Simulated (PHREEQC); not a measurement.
Part of a PHREEQC output (ion-association model, wateq4f.dat) (species under 1e-09 mol/kgw left out):

```
Initial solution 1.

-----------------------------Solution composition------------------------------

	Elements           Molality       Moles

	C(4)              1.749e-04   1.749e-04  Equilibrium with CO2(g)
	F                 2.360e-01   2.360e-01
	N(-3)             2.200e-01   2.200e-01
	P                 8.800e-04   8.800e-04

----------------------------Description of solution----------------------------

                                       pH  =   4.632      Charge balance
                                       pe  =   4.000
                        Activity of water  =   0.992
                 Ionic strength (mol/kgw)  =   2.200e-01
                       Mass of water (kg)  =   1.000e+00
                 Total alkalinity (eq/kg)  =  -1.688e-02
                       Total CO2 (mol/kg)  =   1.749e-04
                       Temperature (°C)  =  55.00
                  Electrical balance (eq)  =  -2.672e-16
 Percent error, 100*(Cat-|An|)/(Cat+|An|)  =  -0.00
                               Iterations  =  13
                                  Total H  = 1.119111e+02
                                  Total O  = 5.551009e+01

----------------------------Distribution of species----------------------------

                                               Log       Log       Log    mole V
   Species          Molality    Activity  Molality  Activity     Gamma  cm³/mol

   H+              2.970e-05   2.331e-05    -4.527    -4.632    -0.105      0.00
   OH-             4.386e-09   3.009e-09    -8.358    -8.522    -0.164     (0)
   H2O             5.551e+01   9.924e-01     1.744    -0.003     0.000     18.28
C(4)          1.749e-04
   CO2             1.695e-04   1.783e-04    -3.771    -3.749     0.022     (0)
   HCO3-           5.387e-06   3.927e-06    -5.269    -5.406    -0.137     (0)
F             2.360e-01
   F-              2.109e-01   1.446e-01    -0.676    -0.840    -0.164     (0)
   HF              8.505e-03   8.947e-03    -2.070    -2.048     0.022     (0)
   HF2-            8.255e-03   5.663e-03    -2.083    -2.247    -0.164     (0)
   H2F2            6.334e-05   6.663e-05    -4.198    -4.176     0.022     (0)
N(-3)         2.200e-01
   NH4+            2.200e-01   1.605e-01    -0.658    -0.794    -0.137     (0)
   NH3             2.670e-05   2.670e-05    -4.573    -4.573     0.000     (0)
P             8.800e-04
   H2PO4-          8.699e-04   6.340e-04    -3.061    -3.198    -0.137     (0)
   HPO4-2          7.286e-06   1.967e-06    -5.138    -5.706    -0.569     (0)
   H3PO4           2.863e-06   3.012e-06    -5.543    -5.521     0.022     (0)

------------------------------Saturation indices-------------------------------

  Phase               SI** log IAP   log K(328 K,   1 atm)

  CO2(g)           -2.00     -3.75   -1.75  CO2
  H2(g)           -17.26    -20.53   -3.27  H2
  H2O(g)           -0.81     -0.00    0.80  H2O
  NH3(g)           -5.80     -4.57    1.22  NH3
  O2(g)           -39.48    -42.52   -3.05  O2

**For a gas, SI = log10(fugacity). Fugacity = pressure * phi / 1 atm.
  For ideal gases, phi = 1.
```

Question: What share of the F does its main species hold, and what mean charge does dissolved F carry?

Answer: F- holds 89 % of the F; over all its species the charge per F is -0.93.

This is a speciation only: nothing precipitates in the calculation. Complexes and solids missing from the database can't appear. H3PO4, which wateq4f.dat lacks, is added to it with the constant of phreeqc.dat. Away from 25 °C the constants follow the database's enthalpies or fits; those with neither stay at their 25 °C values. Rows of some solids may be left out of the saturation table. The pe isn't typed and stays at its default of 4, so the indices of metals, sulfur and redox gases mean little. Solids whose constants lack an enthalpy keep their 25 °C log K in the table.
